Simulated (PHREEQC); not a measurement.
PHREEQC input (ion-association model, wateq4f.dat):

```
SOLUTION 1
  temp 25
  units mol/kgw
  pH 7 charge
  N(5) 0.52
  Cu(2) 0.26
  S(6) 0.033
END
```

Output (species under 1e-08 mol/kgw left out):

```
Initial solution 1.

-----------------------------Solution composition------------------------------

	Elements           Molality       Moles

	Cu(2)             2.600e-01   2.600e-01
	N(5)              5.200e-01   5.200e-01
	S(6)              3.300e-02   3.300e-02

----------------------------Description of solution----------------------------

                                       pH  =   1.376      Charge balance
                                       pe  =   4.000
                        Activity of water  =   0.985
                 Ionic strength (mol/kgw)  =   8.032e-01
                       Mass of water (kg)  =   1.000e+00
                 Total alkalinity (eq/kg)  =  -6.600e-02
                       Temperature (°C)  =  25.00
                  Electrical balance (eq)  =   4.343e-10
 Percent error, 100*(Cat-|An|)/(Cat+|An|)  =   0.00
                               Iterations  =  10
                                  Total H  = 1.110784e+02
                                  Total O  = 5.719822e+01

----------------------------Distribution of species----------------------------

                                               Log       Log       Log    mole V
   Species          Molality    Activity  Molality  Activity     Gamma  cm³/mol

   H+              5.611e-02   4.205e-02    -1.251    -1.376    -0.125      0.00
   H2O             5.551e+01   9.855e-01     1.744    -0.006     0.000     18.07
Cu(2)         2.600e-01
   Cu+2            2.460e-01   5.370e-02    -0.609    -1.270    -0.661     (0)
   CuSO4           1.402e-02   1.686e-02    -1.853    -1.773     0.080     (0)
   CuOH+           2.040e-08   1.258e-08    -7.690    -7.900    -0.210     (0)
N(5)          5.200e-01
   NO3-            5.200e-01   2.974e-01    -0.284    -0.527    -0.243     (0)
S(6)          3.300e-02
   CuSO4           1.402e-02   1.686e-02    -1.853    -1.773     0.080     (0)
   HSO4-           9.889e-03   6.289e-03    -2.005    -2.201    -0.197     (0)
   SO4-2           9.094e-03   1.538e-03    -2.041    -2.813    -0.772     (0)

------------------------------Saturation indices-------------------------------

  Phase               SI** log IAP   log K(298 K,   1 atm)

  Antlerite        -9.43     -1.14    8.29  Cu3(OH)4SO4
  Brochantite     -15.01      0.33   15.34  Cu4(OH)6SO4
  Chalcanthite     -1.47     -4.11   -2.64  CuSO4:5H2O
  Cu(OH)2          -7.17      1.47    8.64  Cu(OH)2
  Cu2(OH)3NO3      -8.20      1.04    9.24  Cu2(OH)3NO3
  CuOCuSO4        -14.14     -2.61   11.53  CuO:CuSO4
  CuSO4            -7.09     -4.08    3.01  CuSO4
  H2(g)           -10.75    -13.90   -3.15  H2
  H2O(g)           -1.52     -0.01    1.51  H2O
  Langite         -16.47      0.32   16.79  Cu4(OH)6SO4:H2O
  O2(g)           -61.70    -64.59   -2.89  O2
  Tenorite         -6.14      1.48    7.62  CuO

**For a gas, SI = log10(fugacity). Fugacity = pressure * phi / 1 atm.
  For ideal gases, phi = 1.
```

Precipitation was switched off in this run. The ionic strength is past about 0.7 mol/kgw, beyond the range of this activity model, so the values are rough. Species that the database lacks are ignored. Rows of some solids may be left out of the saturation table. The pe isn't typed and stays at its default of 4, so the indices of metals, sulfur and redox gases mean little.
